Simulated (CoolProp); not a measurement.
A single-stage vapour-compression cycle with CHF3 (R23): evaporating at 213.15 K (dew point), condensing at 274.15 K (bubble point), superheat 2 K, subcooling 8 K, compressor efficiency 0.8, no pressure losses. Each further row changes one setting.

Model: reference Helmholtz-energy equation of state, Penoncello 2003, in CoolProp.

```csv
case,cooling COP,pressure ratio,discharge temperature (K),refrigerating effect (kJ/kg),volumetric capacity (kJ/m³)
as stated,___,8.22,336.2,146,1950
evaporating temperature 218.15 K,2.30,6.60,___,148,2430
condensing temperature 269.15 K,___,___,327.4,154,2050
subcooling 13 K,___,8.22,336.2,154,2060
superheat 12 K,___,8.22,___,154,1930
compressor efficiency 0.7,___,8.22,347.3,146,1950
```

Question: Complete the blanks.

Answer: 
- as stated, cooling COP: 2.01
- evaporating temperature 218.15 K, discharge temperature (K): 329.1
- condensing temperature 269.15 K, cooling COP: 2.28
- condensing temperature 269.15 K, pressure ratio: 7.17
- subcooling 13 K, cooling COP: 2.12
- superheat 12 K, cooling COP: 1.99
- superheat 12 K, discharge temperature (K): 349.3
- compressor efficiency 0.7, cooling COP: 1.76
